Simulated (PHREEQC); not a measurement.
Part of a PHREEQC output (ion-association model, wateq4f.dat) (species under 1e-09 mol/kgw left out):

```
Initial solution 1.

-----------------------------Solution composition------------------------------

	Elements           Molality       Moles

	K                 8.400e-02   8.400e-02
	Ni                6.700e-03   6.700e-03
	P                 4.310e-02   4.310e-02
	S(6)              6.700e-03   6.700e-03

----------------------------Description of solution----------------------------

                                       pH  =   7.809      Charge balance
                                       pe  =   4.000
                        Activity of water  =   0.998
                 Ionic strength (mol/kgw)  =   1.406e-01
                       Mass of water (kg)  =   1.000e+00
                 Total alkalinity (eq/kg)  =   4.090e-02
                       Temperature (°C)  =  85.00
                  Electrical balance (eq)  =  -1.034e-12
 Percent error, 100*(Cat-|An|)/(Cat+|An|)  =  -0.00
                               Iterations  =   7
                                  Total H  = 1.110591e+02
                                  Total O  = 5.570609e+01

----------------------------Distribution of species----------------------------

                                               Log       Log       Log    mole V
   Species          Molality    Activity  Molality  Activity     Gamma  cm³/mol

   OH-             2.746e-05   1.944e-05    -4.561    -4.711    -0.150     (0)
   H+              1.960e-08   1.553e-08    -7.708    -7.809    -0.101      0.00
   H2O             5.551e+01   9.977e-01     1.744    -0.001     0.000     18.60
K             8.400e-02
   K+              8.062e-02   5.736e-02    -1.094    -1.241    -0.148     (0)
   KHPO4-          1.708e-03   1.270e-03    -2.768    -2.896    -0.128     (0)
   KSO4-           1.671e-03   1.243e-03    -2.777    -2.905    -0.128     (0)
Ni            6.700e-03
   Ni+2            5.455e-03   1.599e-03    -2.263    -2.796    -0.533     (0)
   NiOH+           6.454e-04   4.749e-04    -3.190    -3.323    -0.133     (0)
   NiSO4           5.986e-04   6.183e-04    -3.223    -3.209     0.014     (0)
   Ni(OH)2         6.385e-07   6.595e-07    -6.195    -6.181     0.014     (0)
   Ni(SO4)2-2      9.515e-08   2.789e-08    -7.022    -7.555    -0.533     (0)
P             4.310e-02
   HPO4-2          3.849e-02   1.136e-02    -1.415    -1.945    -0.530     (0)
   H2PO4-          2.888e-03   2.148e-03    -2.539    -2.668    -0.128     (0)
   KHPO4-          1.708e-03   1.270e-03    -2.768    -2.896    -0.128     (0)
   PO4-3           1.393e-05   8.945e-07    -4.856    -6.048    -1.192     (0)
   H3PO4           8.629e-09   8.913e-09    -8.064    -8.050     0.014     (0)
S(6)          6.700e-03
   SO4-2           4.430e-03   1.291e-03    -2.354    -2.889    -0.536     (0)
   KSO4-           1.671e-03   1.243e-03    -2.777    -2.905    -0.128     (0)
   NiSO4           5.986e-04   6.183e-04    -3.223    -3.209     0.014     (0)
   Ni(SO4)2-2      9.515e-08   2.789e-08    -7.022    -7.555    -0.533     (0)
   HSO4-           1.267e-08   9.225e-09    -7.897    -8.035    -0.138     (0)

------------------------------Saturation indices-------------------------------

  Phase               SI** log IAP   log K(358 K,   1 atm)

  Bunsenite         3.31     12.82    9.51  NiO
  H2(g)           -23.62    -26.98   -3.37  H2
  H2O(g)           -0.22     -0.00    0.22  H2O
  Morenosite       -3.69     -5.69   -2.00  NiSO4:7H2O
  Ni(OH)2          -1.72     12.82   14.54  Ni(OH)2
  Ni3(PO4)2        10.81    -20.49  -31.30  Ni3(PO4)2
  Ni4(OH)6SO4       0.77     32.77   32.00  Ni4(OH)6SO4
  O2(g)           -19.19    -22.30   -3.11  O2
  Retgersite       -3.79     -5.69   -1.90  NiSO4:6H2O

**For a gas, SI = log10(fugacity). Fugacity = pressure * phi / 1 atm.
  For ideal gases, phi = 1.
```

**Question.** What share of the P does its main species hold, and what mean charge does dissolved P carry?

**Answer.** HPO4-2 holds 89 % of the P; over all its species the charge per P is -1.89.

Precipitation was switched off in this run. H3PO4, which wateq4f.dat lacks, is added to it with the constant of phreeqc.dat. In wateq4f.dat the enthalpy of Ni(OH)2 has the wrong sign, so its saturation index can't be trusted away from 25 °C. At this temperature some constants are extrapolated from 25 °C, and those without enthalpy data are left unchanged. The database has no phosphate complexes of Ni. Rows of some solids may be left out of the saturation table. The pe isn't typed and stays at its default of 4, so the indices of metals, sulfur and redox gases mean little. Solids whose constants lack an enthalpy keep their 25 °C log K in the table.
